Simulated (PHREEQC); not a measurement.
Part of a PHREEQC output (ion-association model, phreeqc.dat) (species under 1e-09 mol/kgw left out):

```
Initial solution 1.

-----------------------------Solution composition------------------------------

	Elements           Molality       Moles

	B                 4.500e-04   4.500e-04
	Cl                1.140e-02   1.140e-02
	Cu(2)             5.700e-03   5.700e-03
	S(6)              2.900e-02   2.900e-02

----------------------------Description of solution----------------------------

                                       pH  =   1.460      Charge balance
                                       pe  =   4.000
    Specific Conductance (µS/cm,  20°C)  = 13664
                        Density (g/cm³)  =   1.00087
                               Volume (L)  =   1.00277
                        Activity of water  =   0.999
                 Ionic strength (mol/kgw)  =   6.366e-02
                       Mass of water (kg)  =   1.000e+00
                 Total alkalinity (eq/kg)  =  -5.800e-02
                       Temperature (°C)  =  20.00
                  Electrical balance (eq)  =  -2.784e-10
 Percent error, 100*(Cat-|An|)/(Cat+|An|)  =  -0.00
                               Iterations  =   8
                                  Total H  = 1.110718e+02
                                  Total O  = 5.562357e+01

----------------------------Distribution of species----------------------------

                                               Log       Log       Log    mole V
   Species          Molality    Activity  Molality  Activity     Gamma  cm³/mol

   H+              4.106e-02   3.469e-02    -1.387    -1.460    -0.073      0.00
   H2O             5.551e+01   9.985e-01     1.744    -0.001     0.000     18.05
B             4.500e-04
   H3BO3           4.500e-04   4.566e-04    -3.347    -3.340     0.006     38.83
Cl            1.140e-02
   Cl-             1.136e-02   9.081e-03    -1.945    -2.042    -0.097     18.10
   CuCl+           4.376e-05   3.509e-05    -4.359    -4.455    -0.096      2.24
   CuCl2           1.596e-07   1.620e-07    -6.797    -6.791     0.006     24.79
Cu(2)         5.700e-03
   Cu+2            4.039e-03   1.841e-03    -2.394    -2.735    -0.341    -26.05
   CuSO4           1.617e-03   1.641e-03    -2.791    -2.785     0.006     12.42
   CuCl+           4.376e-05   3.509e-05    -4.359    -4.455    -0.096      2.24
   CuCl2           1.596e-07   1.620e-07    -6.797    -6.791     0.006     24.79
S(6)          2.900e-02
   HSO4-           1.694e-02   1.370e-02    -1.771    -1.863    -0.092     40.10
   SO4-2           1.044e-02   4.520e-03    -1.981    -2.345    -0.364     14.59
   CuSO4           1.617e-03   1.641e-03    -2.791    -2.785     0.006     12.42

------------------------------Saturation indices-------------------------------

  Phase               SI** log IAP   log K(293 K,   1 atm)

  H2(g)           -10.96    -14.05   -3.09  H2
  H2O(g)           -1.63     -0.00    1.63  H2O
  O2(g)           -63.07    -65.93   -2.85  O2

**For a gas, SI = log10(fugacity). Fugacity = pressure * phi / 1 atm.
  For ideal gases, phi = 1.
```

Q: What share of the Cu does its main species hold, and what mean charge does dissolved Cu carry?

A: Cu+2 holds 71 % of the Cu; over all its species the charge per Cu is 1.42.

Precipitation was switched off in this run. Complexes and solids missing from the database can't appear. Rows of some solids may be left out of the saturation table. The pe isn't typed and stays at its default of 4, so the indices of metals, sulfur and redox gases mean little.
